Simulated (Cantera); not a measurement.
A Cantera script and what it prints.

```python
import numpy as np
import cantera as ct

gas_names = """
    C CCL CCL2 CCL3 CCL4 CH CHCL CHCL3 CH2 CH2CL2 CH3 CH3CL CH4 C2 C2CL2 C2CL4 C2CL6 C2H C2HCL
    C2H2,acetylene C2H2,vinylidene C2H3,vinyl C2H4 C2H5 C2H6 C3 C3H3,propargyl C3H4,allene C3H4,propyne
    C3H4,cyclo- C3H5,allyl C3H6,propylene C3H6,cyclo- C3H7,n-propyl C3H7,i-propyl C3H8 C4 C4H2
    C4H4,1,3-cyclo- C4H6,butadiene C4H6,2-butyne C4H6,cyclo- C4H8,1-butene C4H8,cis2-buten
    C4H8,tr2-butene C4H8,isobutene C4H8,cyclo- C4H9,n-butyl C4H9,i-butyl C4H9,s-butyl C4H9,t-butyl
    C4H10,isobutane C4H10,n-butane C5 C5H6,1,3cyclo- C5H8,cyclo- C5H10,1-pentene C5H10,cyclo-
    C5H11,pentyl C5H11,t-pentyl C5H12,n-pentane C5H12,i-pentane CH3C(CH3)2CH3 C6H2 C6H5,phenyl C6H6
    C6H10,cyclo- C6H12,1-hexene C6H12,cyclo- C6H13,n-hexyl C7H7,benzyl C7H8 C7H14,1-heptene
    C7H15,n-heptyl C7H16,n-heptane C8H8,styrene C8H10,ethylbenz C8H16,1-octene C8H17,n-octyl
    C8H18,isooctane C8H18,n-octane C9H19,n-nonyl C10H8,naphthale C10H21,n-decyl C12H9,o-bipheny
    C12H10,bipheny CL CL2 H HCL H2 Si SiC SiC2 SiC4H12 SiCL SiCL2 SiCL3 SiCL4 SiH SiHCL3 SiH2 SiH2CL2
    SiH3 SiH3CL SiH4 Si2 Si2C Si3
""".split()
cond_names = """
    C(gr) C6H6(L) C7H8(L) C8H18(L),n-octa Si(cr) Si(L) SiC(b)
""".split()


def load(file, names, dense=False):
    # The tables refer to 1 bar. Condensed volumes are neglected.
    table = {s.name: s for s in ct.Species.list_from_file(file)}
    out = []
    for n in names:
        d = dict(table[n].input_data)
        d["thermo"] = dict(d["thermo"], **{"reference-pressure": 1e5})
        if dense:
            d["equation-of-state"] = {"model": "constant-volume", "density": "1e6 g/cm^3"}
        out.append(ct.Species.from_dict(d))
    return out


gas = ct.Solution(thermo="ideal-gas", species=load("nasa_gas.yaml", gas_names))
cond = {s.name: ct.Solution(thermo="fixed-stoichiometry", species=[s], name=s.name)
        for s in load("nasa_condensed.yaml", cond_names, dense=True)}
atoms = {
    'CH3Cl': {'C': 1, 'H': 3, 'CL': 1},
    'Si': {'Si': 1},
}
top_T = {'C(gr)': 4500, 'SiC(b)': 3050}  # K; cautious upper limits of use, not melting points


def equilibrate(T, P, feed):
    n = {}
    for name, mol in feed.items():
        for a, k in atoms[name].items():
            n[a] = n.get(a, 0.0) + k * mol
    gas.TPX = T, P, n
    mass = sum(n.values()) * gas.mean_molecular_weight
    gas.equilibrate("TP")
    valid = [c for c in cond.values() if c.min_temp <= T <= top_T.get(c.name, c.max_temp)]
    mix = ct.Mixture([(gas, mass / gas.mean_molecular_weight)] + [(c, 0.0) for c in valid])
    mix.T, mix.P = T, P
    mix.equilibrate("TP", solver="vcs", rtol=1e-11, max_steps=5000)
    return mix


results = []
feed = {'CH3Cl': 1, 'Si': 0.0083}  # mol
P = 13332.2  # Pa
for T in [750, 950, 1150, 1350, 1550, 1750, 1950, 2150, 2350, 2550]:
    mix = equilibrate(T, P, feed)
    results.append((T, P, feed, dict(zip(mix.species_names, mix.species_moles))))
    x = sorted(zip(gas.X, gas.species_names), reverse=True)
    print(f"T = {T:g} K  P = {P:g} Pa  gas = {mix.phase_moles(0):.4g} mol")
    print("   x: " + "  ".join(f"{s} {v:.3e}" for v, s in x if v > 0.0001))
    print("   condensed (mol): " + ("  ".join(f"{mix.phase(i).name} {mix.phase_moles(i):.4g}"
          for i in range(1, mix.n_phases) if mix.phase_moles(i) > 1e-12) or "none"))
```

It prints:

```
T = 750 K  P = 13332.2 Pa  gas = 1.861 mol
   x: HCL 5.195e-01  H2 4.059e-01  CH4 7.016e-02  SiCL4 4.458e-03
   condensed (mol): C(gr) 0.8694
T = 950 K  P = 13332.2 Pa  gas = 1.981 mol
   x: H2 5.020e-01  HCL 4.882e-01  CH4 5.632e-03  SiCL4 4.170e-03
   condensed (mol): C(gr) 0.9888
T = 1150 K  P = 13332.2 Pa  gas = 1.99 mol
   x: H2 5.091e-01  HCL 4.859e-01  SiCL4 4.051e-03  CH4 8.087e-04
   condensed (mol): C(gr) 0.9984
T = 1350 K  P = 13332.2 Pa  gas = 1.992 mol
   x: H2 5.093e-01  HCL 4.863e-01  SiCL4 3.384e-03  SiCL3 3.728e-04  SiCL2 2.048e-04  SiHCL3 2.030e-04  CH4 1.994e-04
   condensed (mol): C(gr) 0.9996
T = 1550 K  P = 13332.2 Pa  gas = 1.996 mol
   x: H2 5.065e-01  HCL 4.892e-01  SiCL2 1.962e-03  SiCL4 1.147e-03  SiCL3 8.989e-04  SiHCL3 1.460e-04
   condensed (mol): C(gr) 0.9998
T = 1750 K  P = 13332.2 Pa  gas = 2 mol
   x: H2 5.044e-01  HCL 4.905e-01  SiCL2 3.414e-03  SiCL3 5.449e-04  H 4.524e-04  CL 3.393e-04  SiCL4 1.546e-04
   condensed (mol): C(gr) 0.9997
T = 1950 K  P = 13332.2 Pa  gas = 2.003 mol
   x: H2 5.028e-01  HCL 4.889e-01  SiCL2 3.839e-03  H 2.226e-03  CL 1.623e-03  C2H2,acetylene 2.748e-04  SiCL3 2.661e-04
   condensed (mol): C(gr) 0.9989
T = 2150 K  P = 13332.2 Pa  gas = 2.014 mol
   x: H2 4.985e-01  HCL 4.824e-01  H 8.156e-03  CL 5.774e-03  SiCL2 3.940e-03  C2H2,acetylene 9.657e-04  SiCL3 1.384e-04
   condensed (mol): C(gr) 0.996
T = 2350 K  P = 13332.2 Pa  gas = 2.041 mol
   x: H2 4.874e-01  HCL 4.656e-01  H 2.385e-02  CL 1.632e-02  SiCL2 3.823e-03  C2H2,acetylene 2.689e-03
   condensed (mol): C(gr) 0.9888
T = 2550 K  P = 13332.2 Pa  gas = 2.102 mol
   x: H2 4.628e-01  HCL 4.307e-01  H 5.812e-02  CL 3.806e-02  C2H2,acetylene 6.155e-03  SiCL2 3.252e-03  Si 2.944e-04  SiCL 2.513e-04
   condensed (mol): C(gr) 0.9728
```

Cantera equilibrium calculation (NASA polynomials, part measured and part estimated; ideal gas, pure solids and liquids). The tables' values for SiCl3, SiCl are old estimates; treat these amounts as uncertain.
